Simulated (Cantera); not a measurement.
A closed system holds: 1 mol Ti(OiPr)4, 8.8 mol N2, 0.5 mol H2O, at 1.00 Torr.

Equilibrium computed with Cantera from the NASA thermochemical tables; the gas is ideal and each condensed phase is pure. Candidate condensed phases: C, C6H6, C7H8, C8H18, H2O, Ti, TiC, TiN, TiO, TiO2, Ti2O3, Ti3O5, Ti4O7; 139 gas species. The feed counts by its element totals alone. TiC: taken at fixed stoichiometry. Rates play no part. All values below are at 1925 K.

Base state: H2 0.505, N2 0.311, CO 0.160, H 0.0186, HCN 0.00430, C2H2 (acetylene) 0.000231, HNC 0.000212 (mole fractions); condensed: C(graphite) + TiC(s).

Task: What changes in the equilibrium state with this change: Ti(OiPr)4 replaced by Ti?

Result: 
```
species             before     after
----------------  --------  --------
N2                   0.311     0.941
H2                   0.505    0.0526
H                   0.0186   0.00600
CO                   0.160         0
TiO                  <1e-9  0.000108
HCN                0.00430         0
C2H2 (acetylene)  0.000231         0
HNC               0.000212         0
H2O                1.73e-8   1.87e-5
C(graphite), mol      6.36         0
TiC(s), mol          1.000         0
TiN(s), mol              0     0.666
Ti2O3(s), mol            0     0.166
```
Mutual solubility and eutectic melting of coexisting phases are not modelled. TiN: taken at fixed stoichiometry.
